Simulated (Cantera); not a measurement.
Cantera run:

```python
import numpy as np
import cantera as ct

gas_names = """
    N2 N2O
""".split()
cond_names = """
    BaO(s) BaO(L) Ba(cr) Ba(L)
""".split()


def load(file, names, dense=False):
    # The tables refer to 1 bar. Condensed volumes are neglected.
    table = {s.name: s for s in ct.Species.list_from_file(file)}
    out = []
    for n in names:
        d = dict(table[n].input_data)
        d["thermo"] = dict(d["thermo"], **{"reference-pressure": 1e5})
        if dense:
            d["equation-of-state"] = {"model": "constant-volume", "density": "1e6 g/cm^3"}
        out.append(ct.Species.from_dict(d))
    return out


species = {s.name: s for s in load("nasa_gas.yaml", gas_names) + load("nasa_condensed.yaml", cond_names)}
# Each term lists the table entries of one substance; the one whose range holds T is used.
reactions = {
    'N2(g) + BaO = N2O(g) + Ba':
        [(-1, ['N2']), (-1, ['BaO(s)', 'BaO(L)']), (1, ['N2O']), (1, ['Ba(cr)', 'Ba(L)'])],
}


def pick(names, T):
    return next(species[n] for n in names if species[n].thermo.min_temp <= T <= species[n].thermo.max_temp)


results = []
for label, terms in reactions.items():
    print(label)
    print("     T/K   dH/kJ  dS/(J/K)   dG/kJ   log10 K")
    for T in [300, 1125, 1275, 1425, 1575, 1725, 1875, 2025]:
        used = [(nu, pick(names, T)) for nu, names in terms]
        dH = sum(nu * s.thermo.h(T) for nu, s in used) / 1e6
        dS = sum(nu * s.thermo.s(T) for nu, s in used) / 1e3
        dG = dH - T * dS / 1e3
        logK = -dG * 1e6 / (ct.gas_constant * T * np.log(10))
        results.append((label, T, dH, dS, dG, logK, [s.name for _, s in used]))
        print(f"{T:8g} {dH:8.1f} {dS:8.1f} {dG:8.1f} {logK:8.2f}")
```

Result:

```
N2(g) + BaO = N2O(g) + Ba
     T/K   dH/kJ  dS/(J/K)   dG/kJ   log10 K
     300    629.7     18.6    624.1  -108.67
    1125    637.4     24.0    610.5   -28.34
    1275    638.1     24.5    606.8   -24.86
    1425    638.7     25.0    603.1   -22.11
    1575    639.2     25.3    599.3   -19.88
    1725    639.6     25.6    595.5   -18.03
    1875    639.9     25.7    591.7   -16.48
    2025    640.1     25.8    587.8   -15.16
```

Cantera with NASA thermochemical tables; ideal gases at 1 bar, condensed phases pure. Condensed species are held in their standard states even where they would react or evaporate.
